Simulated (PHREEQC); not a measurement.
Part of a PHREEQC output (ion-association model, phreeqc.dat) (species under 1e-09 mol/kgw left out):

```
Initial solution 1.

-----------------------------Solution composition------------------------------

	Elements           Molality       Moles

	Cl                1.000e-03   1.000e-03
	N(-3)             6.100e-02   6.100e-02
	Si                1.600e-06   1.600e-06
	Tma               1.000e-03   1.000e-03

----------------------------Description of solution----------------------------

                                       pH  =   9.661      Charge balance
                                       pe  =   4.000
    Specific Conductance (µS/cm,  77°C)  = 868
                        Density (g/cm³)  =   0.97335
                               Volume (L)  =   1.02858
                        Activity of water  =   0.999
                 Ionic strength (mol/kgw)  =   2.090e-03
                       Mass of water (kg)  =   1.000e+00
                 Total alkalinity (eq/kg)  =   6.100e-02
                       Temperature (°C)  =  77.00
                  Electrical balance (eq)  =  -4.721e-14
 Percent error, 100*(Cat-|An|)/(Cat+|An|)  =  -0.00
                               Iterations  =   8
                                  Total H  = 1.111976e+02
                                  Total O  = 5.550731e+01

----------------------------Distribution of species----------------------------

                                               Log       Log       Log    mole V
   Species          Molality    Activity  Molality  Activity     Gamma  cm³/mol

   OH-             1.089e-03   1.029e-03    -2.963    -2.987    -0.025     -4.50
   H2O             5.551e+01   9.989e-01     1.744    -0.000     0.000     18.50
Cl            1.000e-03
   Cl-             1.000e-03   9.451e-04    -3.000    -3.025    -0.025     17.51
N(-3)         6.100e-02
   NH3             5.991e-02   5.994e-02    -1.223    -1.222     0.000     24.45
   NH4+            1.090e-03   1.029e-03    -2.962    -2.987    -0.025     17.98
Si            1.600e-06
   H3SiO4-         1.162e-06   1.099e-06    -5.935    -5.959    -0.024     27.49
   H4SiO4          4.326e-07   4.328e-07    -6.364    -6.364     0.000     49.47
   H2SiO4-2        5.157e-09   4.137e-09    -8.288    -8.383    -0.096     (0)
Tma           1.000e-03
   Tma+            1.000e-03   9.453e-04    -3.000    -3.024    -0.024     (0)

------------------------------Saturation indices-------------------------------

  Phase               SI** log IAP   log K(350 K,   1 atm)

  Chalcedony       -3.33     -6.36   -3.04  SiO2
  H2(g)           -27.53    -30.66   -3.13  H2
  H2O(g)           -0.39     -0.00    0.39  H2O
  NH3(g)           -2.12     -1.22    0.90  NH3
  O2(g)           -13.67    -16.77   -3.10  O2
  Quartz           -3.03     -6.36   -3.33  SiO2
  SiO2(a)          -4.02     -6.36   -2.35  SiO2

**For a gas, SI = log10(fugacity). Fugacity = pressure * phi / 1 atm.
  For ideal gases, phi = 1.
```

**Question.** What share of the N does its main species hold, and what mean charge does dissolved N carry?

**Answer.** NH3 holds 98 % of the N; over all its species the charge per N is 0.02.

No solid was allowed to form. Species that the database lacks are ignored. (CH3)4N+ isn't in the database: it is added as a free cation with an ion size of 4 Å. Constants without temperature data keep their 25 °C values here. Rows of some solids may be left out of the saturation table. The pe isn't typed and stays at its default of 4, so the indices of metals, sulfur and redox gases mean little. The printed conductance leaves out ions that have no diffusion coefficient in the database. Solids whose constants lack an enthalpy keep their 25 °C log K in the table.
